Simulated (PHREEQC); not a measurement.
Part of a PHREEQC output (ion-association model, phreeqc.dat) (species under 1e-09 mol/kgw left out):

```
Initial solution 1.

-----------------------------Solution composition------------------------------

	Elements           Molality       Moles

	Cd                1.500e-02   1.500e-02
	Cl                3.003e-02   3.003e-02
	Na                3.300e-05   3.300e-05

----------------------------Description of solution----------------------------

                                       pH  =   5.849      Charge balance
                                       pe  =   4.000
    Specific Conductance (µS/cm,  15°C)  = 1635
                        Density (g/cm³)  =   1.00156
                               Volume (L)  =   1.00119
                        Activity of water  =   0.999
                 Ionic strength (mol/kgw)  =   2.868e-02
                       Mass of water (kg)  =   1.000e+00
                 Total alkalinity (eq/kg)  =   2.101e-17
                       Temperature (°C)  =  15.00
                  Electrical balance (eq)  =  -3.254e-14
 Percent error, 100*(Cat-|An|)/(Cat+|An|)  =  -0.00
                               Iterations  =   5
                                  Total H  = 1.110124e+02
                                  Total O  = 5.550622e+01

----------------------------Distribution of species----------------------------

                                               Log       Log       Log    mole V
   Species          Molality    Activity  Molality  Activity     Gamma  cm³/mol

   H+              1.614e-06   1.416e-06    -5.792    -5.849    -0.057      0.00
   OH-             3.771e-09   3.201e-09    -8.424    -8.495    -0.071     -4.48
   H2O             5.551e+01   9.994e-01     1.744    -0.000     0.000     18.03
Cd            1.500e-02
   CdCl+           7.467e-03   6.380e-03    -2.127    -2.195    -0.068      3.10
   Cd+2            7.058e-03   3.761e-03    -2.151    -2.425    -0.273    -18.98
   CdCl2           4.676e-04   4.707e-04    -3.330    -3.327     0.003     23.14
   CdCl3-          5.468e-06   4.672e-06    -5.262    -5.330    -0.068     77.75
   CdOHCl          1.481e-06   1.491e-06    -5.829    -5.826     0.003     (0)
   CdOH+           1.199e-07   1.025e-07    -6.921    -6.989    -0.068     (0)
   Cd2OH+3         8.851e-09   2.148e-09    -8.053    -8.668    -0.615     (0)
Cl            3.003e-02
   Cl-             2.161e-02   1.838e-02    -1.665    -1.736    -0.070     17.79
   CdCl+           7.467e-03   6.380e-03    -2.127    -2.195    -0.068      3.10
   CdCl2           4.676e-04   4.707e-04    -3.330    -3.327     0.003     23.14
   CdCl3-          5.468e-06   4.672e-06    -5.262    -5.330    -0.068     77.75
   CdOHCl          1.481e-06   1.491e-06    -5.829    -5.826     0.003     (0)
Na            3.300e-05
   Na+             3.300e-05   2.829e-05    -4.481    -4.548    -0.067     -1.89

------------------------------Saturation indices-------------------------------

  Phase               SI** log IAP   log K(288 K,   1 atm)

  Cd(OH)2          -4.38      9.27   13.65  Cd(OH)2
  H2(g)           -19.73    -22.80   -3.07  H2
  H2O(g)           -1.77     -0.00    1.77  H2O
  Halite           -7.85     -6.28    1.56  NaCl
  O2(g)           -47.30    -50.11   -2.81  O2

**For a gas, SI = log10(fugacity). Fugacity = pressure * phi / 1 atm.
  For ideal gases, phi = 1.
```

**Question.** What share of the Cd does its main species hold, and what mean charge does dissolved Cd carry?

**Answer.** CdCl+ holds 50 % of the Cd; over all its species the charge per Cd is 1.44.

This is a speciation only: nothing precipitates in the calculation. Rows of some solids may be left out of the saturation table. The pe isn't typed and stays at its default of 4, so the indices of metals, sulfur and redox gases mean little. The printed conductance leaves out ions that have no diffusion coefficient in the database. Solids whose constants lack an enthalpy keep their 25 °C log K in the table.
